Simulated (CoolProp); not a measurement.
A single-stage vapour-compression cycle with the fluid: evaporating at 259.15 K (dew point), condensing at 286.15 K (bubble point), superheat 10 K, subcooling 2 K, compressor efficiency 0.6, no pressure losses. The same conditions are run with several fluids, on thermodynamics alone (safety and materials aside).

Model: reference Helmholtz-energy equation of state of each fluid (fluoroethane (R161): Wu 2012; n-perfluorobutane: Gao 2022; isopentane: Lemmon 2006; ammonia: Gao 2020; R1336mzz(Z): McLinden 2020; R115: Lemmon 2016), in CoolProp.

### Question
Rank fluoroethane (R161), n-perfluorobutane, isopentane, ammonia, R1336mzz(Z), R115 by cooling COP, highest first.

### Answer
isopentane (5.35), R1336mzz(Z) (5.32), fluoroethane (R161) (5.16), ammonia (5.07), R115 (5.03), n-perfluorobutane (5.00)

```json
[
 {"fluid": "fluoroethane (R161)", "pressure ratio": "2.45", "discharge temperature (K)": "329.1", "refrigerating effect (kJ/kg)": "357", "volumetric capacity (kJ/m³)": "2180"},
 {"fluid": "n-perfluorobutane", "pressure ratio": "2.93", "discharge temperature (K)": "290.4", "refrigerating effect (kJ/kg)": "82.0", "volumetric capacity (kJ/m³)": "547"},
 {"fluid": "isopentane", "pressure ratio": "3.24", "discharge temperature (K)": "309.1", "refrigerating effect (kJ/kg)": "335", "volumetric capacity (kJ/m³)": "198"},
 {"fluid": "ammonia", "pressure ratio": "2.77", "discharge temperature (K)": "380.2", "refrigerating effect (kJ/kg)": "1220", "volumetric capacity (kJ/m³)": "2380"},
 {"fluid": "R1336mzz(Z)", "pressure ratio": "3.74", "discharge temperature (K)": "307.7", "refrigerating effect (kJ/kg)": "164", "volumetric capacity (kJ/m³)": "146"},
 {"fluid": "R115", "pressure ratio": "2.36", "discharge temperature (K)": "301.6", "refrigerating effect (kJ/kg)": "96.6", "volumetric capacity (kJ/m³)": "1990"}
]
```
